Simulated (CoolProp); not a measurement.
A single-stage vapour-compression cycle with the fluid: evaporating at 308.15 K (dew point), condensing at 371.15 K (bubble point), superheat 8 K, subcooling 5 K, compressor efficiency 0.85, no pressure losses. The same conditions are run with several fluids, on thermodynamics alone (safety and materials aside).

Model: reference Helmholtz-energy equation of state of each fluid (R1224YDZ: Akasaka 2023; diethyl ether: Thol 2014; R11: Jacobsen 1992; R245fa: Akasaka 2015; neopentane: Lemmon 2006; 1,2-dichloroethane: Thol 2015), in CoolProp.

| fluid | cooling COP | pressure ratio | discharge temperature (K) | refrigerating effect (kJ/kg) | volumetric capacity (kJ/m³) |
|---|---|---|---|---|---|
| R1224YDZ | 2.92 | 5.35 | 371.1 | 93.8 | 1180 |
| diethyl ether | 3.12 | 6.05 | 371.2 | 227 | 691 |
| R11 | 3.38 | 5.31 | 389.0 | 128 | 1040 |
| R245fa | … | 5.71 | 372.5 | 110 | 1270 |
| neopentane | 2.74 | … | 371.1 | … | 1110 |
| 1,2-dichloroethane | 3.62 | … | 406.1 | … | 176 |

Q: What belongs in the gaps?

A: 
- R245fa, cooling COP: 2.94
- neopentane, pressure ratio: 4.61
- neopentane, refrigerating effect (kJ/kg): 160
- 1,2-dichloroethane, pressure ratio: 9.40
- 1,2-dichloroethane, refrigerating effect (kJ/kg): 279

The compression ends wet for: R1224YDZ; diethyl ether; neopentane.
